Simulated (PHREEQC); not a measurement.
A made-up water analysis in mmol/kgw, 3.4 °C, pH 7, pe 1.1: Na 78.5; K 1.76; Ca 2.69; Mg 8.43; Cl 74.7; S(6) 11.5; Alkalinity (meq/kgw) 0.000547; Li 0.95; Ba 0.02.

Valence states are taken as typed.

Equilibrium calculation in PHREEQC: ion-association model, wateq4f.dat.

Task: The ionic strength comes out as 0.115 mol/kgw. What activity coefficients do Ca+2, K+, Na+, LiSO4-, Cl- get?

Result: Ca+2 0.39, K+ 0.76, Na+ 0.78, LiSO4- 0.78, Cl- 0.76.

No solid was allowed to form. The solution is supersaturated, for example in Barite, so a real one may precipitate; this is no full list. Species that the database lacks are ignored. At this temperature some constants are extrapolated from 25 °C, and those without enthalpy data are left unchanged.
